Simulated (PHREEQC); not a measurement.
Part of a PHREEQC output (ion-association model, phreeqc.dat) (species under 1e-09 mol/kgw left out):

```
Initial solution 1.

-----------------------------Solution composition------------------------------

	Elements           Molality       Moles

	Al                4.690e-06   4.690e-06
	B                 8.230e-05   8.230e-05
	Ca                4.720e-03   4.720e-03
	Cl                3.960e-03   3.960e-03
	Fe(3)             4.600e-05   4.600e-05
	K                 1.560e-05   1.560e-05
	Mg                1.150e-03   1.150e-03
	N(5)              3.180e-05   3.180e-05
	Na                1.501e-03   1.501e-03  Charge balance
	S(6)              4.740e-03   4.740e-03
	Sr                2.050e-06   2.050e-06
	Zn                2.390e-06   2.390e-06

----------------------------Description of solution----------------------------

                                       pH  =   4.030
                                       pe  =   9.000
    Specific Conductance (µS/cm,  25°C)  = 1317
                        Density (g/cm³)  =   0.99785
                               Volume (L)  =   1.00301
                        Activity of water  =   1.000
                 Ionic strength (mol/kgw)  =   1.957e-02
                       Mass of water (kg)  =   1.000e+00
                 Total alkalinity (eq/kg)  =  -1.464e-04
                       Temperature (°C)  =  25.00
                  Electrical balance (eq)  =   4.010e-17
 Percent error, 100*(Cat-|An|)/(Cat+|An|)  =   0.00
                               Iterations  =   9
                                  Total H  = 1.110129e+02
                                  Total O  = 5.552559e+01

----------------------------Distribution of species----------------------------

                                               Log       Log       Log    mole V
   Species          Molality    Activity  Molality  Activity     Gamma  cm³/mol

   H+              1.048e-04   9.333e-05    -3.980    -4.030    -0.050      0.00
   H2O             5.551e+01   9.997e-01     1.744    -0.000     0.000     18.07
Al            4.690e-06
   AlSO4+          3.199e-06   2.792e-06    -5.495    -5.554    -0.059     (0)
   Al+3            1.198e-06   4.210e-07    -5.921    -6.376    -0.454    -41.69
   Al(SO4)2-       2.122e-07   1.852e-07    -6.673    -6.732    -0.059     (0)
   AlOH+2          7.584e-08   4.480e-08    -7.120    -7.349    -0.229    -27.45
   Al(OH)2+        4.290e-09   3.761e-09    -8.368    -8.425    -0.057     (0)
B             8.230e-05
   H3BO3           8.230e-05   8.267e-05    -4.085    -4.083     0.002     39.23
Ca            4.720e-03
   Ca+2            3.871e-03   2.285e-03    -2.412    -2.641    -0.229    -17.82
   CaSO4           8.486e-04   8.524e-04    -3.071    -3.069     0.002      7.50
   CaHSO4+         5.998e-07   5.229e-07    -6.222    -6.282    -0.060     (0)
Cl            3.960e-03
   Cl-             3.960e-03   3.443e-03    -2.402    -2.463    -0.061     18.18
   FeCl+2          1.902e-08   1.115e-08    -7.721    -7.953    -0.232     (0)
   ZnCl+           1.145e-08   9.971e-09    -7.941    -8.001    -0.060    -13.89
Fe(3)         4.600e-05
   Fe(OH)2+        3.001e-05   2.631e-05    -4.523    -4.580    -0.057     (0)
   FeOH+2          1.265e-05   7.416e-06    -4.898    -5.130    -0.232     (0)
   FeSO4+          2.818e-06   2.466e-06    -5.550    -5.608    -0.058     (0)
   Fe+3            3.052e-07   1.072e-07    -6.515    -6.970    -0.454     (0)
   Fe(SO4)2-       1.298e-07   1.132e-07    -6.887    -6.946    -0.060     (0)
   Fe(OH)3         3.614e-08   3.630e-08    -7.442    -7.440     0.002     (0)
   FeCl+2          1.902e-08   1.115e-08    -7.721    -7.953    -0.232     (0)
   Fe2(OH)2+4      1.330e-08   1.480e-09    -7.876    -8.830    -0.954     (0)
   FeHSO4+2        1.067e-09   6.163e-10    -8.972    -9.210    -0.238     (0)
K             1.560e-05
   K+              1.538e-05   1.336e-05    -4.813    -4.874    -0.061      9.10
   KSO4-           2.245e-07   1.968e-07    -6.649    -6.706    -0.057     34.21
Mg            1.150e-03
   Mg+2            8.899e-04   5.314e-04    -3.051    -3.275    -0.224    -21.51
   MgSO4           2.601e-04   2.613e-04    -3.585    -3.583     0.002      5.84
N(5)          3.180e-05
   NO3-            3.180e-05   2.752e-05    -4.498    -4.560    -0.063     29.59
Na            1.501e-03
   Na+             1.485e-03   1.298e-03    -2.828    -2.887    -0.058     -1.32
   NaSO4-          1.557e-05   1.365e-05    -4.808    -4.865    -0.057     14.68
S(6)          4.740e-03
   SO4-2           3.585e-03   2.097e-03    -2.445    -2.678    -0.233     14.92
   CaSO4           8.486e-04   8.524e-04    -3.071    -3.069     0.002      7.50
   MgSO4           2.601e-04   2.613e-04    -3.585    -3.583     0.002      5.84
   HSO4-           2.183e-05   1.903e-05    -4.661    -4.721    -0.060     40.38
   NaSO4-          1.557e-05   1.365e-05    -4.808    -4.865    -0.057     14.68
   AlSO4+          3.199e-06   2.792e-06    -5.495    -5.554    -0.059     (0)
   FeSO4+          2.818e-06   2.466e-06    -5.550    -5.608    -0.058     (0)
   CaHSO4+         5.998e-07   5.229e-07    -6.222    -6.282    -0.060     (0)
   ZnSO4           5.267e-07   5.291e-07    -6.278    -6.276     0.002     21.71
   SrSO4           3.983e-07   4.001e-07    -6.400    -6.398     0.002     24.24
   KSO4-           2.245e-07   1.968e-07    -6.649    -6.706    -0.057     34.21
   Al(SO4)2-       2.122e-07   1.852e-07    -6.673    -6.732    -0.059     (0)
   Fe(SO4)2-       1.298e-07   1.132e-07    -6.887    -6.946    -0.060     (0)
   Zn(SO4)2-2      1.562e-08   9.021e-09    -7.806    -8.045    -0.238    -12.59
   FeHSO4+2        1.067e-09   6.163e-10    -8.972    -9.210    -0.238     (0)
Sr            2.050e-06
   Sr+2            1.652e-06   9.783e-07    -5.782    -6.010    -0.227    -17.48
   SrSO4           3.983e-07   4.001e-07    -6.400    -6.398     0.002     24.24
Zn            2.390e-06
   Zn+2            1.836e-06   1.076e-06    -5.736    -5.968    -0.232    -25.04
   ZnSO4           5.267e-07   5.291e-07    -6.278    -6.276     0.002     21.71
   Zn(SO4)2-2      1.562e-08   9.021e-09    -7.806    -8.045    -0.238    -12.59
   ZnCl+           1.145e-08   9.971e-09    -7.941    -8.001    -0.060    -13.89

------------------------------Saturation indices-------------------------------

  Phase               SI** log IAP   log K(298 K,   1 atm)

  Al(OH)3(a)       -5.09      5.71   10.80  Al(OH)3
  Alunite          -3.78     -5.18   -1.40  KAl3(SO4)2(OH)6
  Celestite        -2.03     -8.69   -6.66  SrSO4
  Fe(OH)3(a)        0.23      5.12    4.89  Fe(OH)3
  Gibbsite         -2.40      5.71    8.11  Al(OH)3
  Goethite          6.12      5.12   -1.00  FeOOH
  Gypsum           -0.74     -5.32   -4.58  CaSO4:2H2O
  H2(g)           -26.11    -29.21   -3.10  H2
  H2O(g)           -1.50     -0.00    1.50  H2O
  Halite           -6.92     -5.35    1.57  NaCl
  Hematite         14.25     10.24   -4.01  Fe2O3
  Jarosite-K        2.25     -6.96   -9.21  KFe3(SO4)2(OH)6
  O2(g)           -31.07    -33.96   -2.89  O2
  Sylvite          -8.24     -7.34    0.90  KCl
  Zn(OH)2(e)       -9.41      2.09   11.50  Zn(OH)2

**For a gas, SI = log10(fugacity). Fugacity = pressure * phi / 1 atm.
  For ideal gases, phi = 1.
```

### Question
What share of the Sr does its main species hold, and what mean charge does dissolved Sr carry?

### Answer
Sr+2 holds 81 % of the Sr; over all its species the charge per Sr is 1.61.

No solid was allowed to form. Examples of supersaturated solids here: Jarosite-K, Fe(OH)3(a). Others may be too. Complexes and solids missing from the database can't appear. Rows of some solids may be left out of the saturation table.
